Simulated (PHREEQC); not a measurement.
PHREEQC input (ion-association model, wateq4f.dat):

```
SOLUTION 1
  temp 25
  units mmol/kgw
  pH 7 charge
  S(6) 1.6
  Rb 3.2
END
```

Output (species under 1e-08 mol/kgw left out):

```
Initial solution 1.

-----------------------------Solution composition------------------------------

	Elements           Molality       Moles

	Rb                3.200e-03   3.200e-03
	S(6)              1.600e-03   1.600e-03

----------------------------Description of solution----------------------------

                                       pH  =   7.022      Charge balance
                                       pe  =   4.000
                        Activity of water  =   1.000
                 Ionic strength (mol/kgw)  =   4.800e-03
                       Mass of water (kg)  =   1.000e+00
                 Total alkalinity (eq/kg)  =  -4.756e-19
                       Temperature (°C)  =  25.00
                  Electrical balance (eq)  =  -1.033e-14
 Percent error, 100*(Cat-|An|)/(Cat+|An|)  =  -0.00
                               Iterations  =   4
                                  Total H  = 1.110124e+02
                                  Total O  = 5.551262e+01

----------------------------Distribution of species----------------------------

                                               Log       Log       Log    mole V
   Species          Molality    Activity  Molality  Activity     Gamma  cm³/mol

   OH-             1.136e-07   1.053e-07    -6.945    -6.977    -0.033     (0)
   H+              1.017e-07   9.504e-08    -6.993    -7.022    -0.029      0.00
   H2O             5.551e+01   9.999e-01     1.744    -0.000     0.000     18.07
Rb            3.200e-03
   Rb+             3.200e-03   2.971e-03    -2.495    -2.527    -0.032     (0)
S(6)          1.600e-03
   SO4-2           1.600e-03   1.194e-03    -2.796    -2.923    -0.127     (0)
   HSO4-           1.188e-08   1.103e-08    -7.925    -7.957    -0.032     (0)

------------------------------Saturation indices-------------------------------

  Phase               SI** log IAP   log K(298 K,   1 atm)

  H2(g)           -22.04    -25.19   -3.15  H2
  H2O(g)           -1.51     -0.00    1.51  H2O
  O2(g)           -39.10    -41.99   -2.89  O2

**For a gas, SI = log10(fugacity). Fugacity = pressure * phi / 1 atm.
  For ideal gases, phi = 1.
```

No solid was allowed to form. Rows of some solids may be left out of the saturation table. The pe isn't typed and stays at its default of 4, so the indices of metals, sulfur and redox gases mean little.
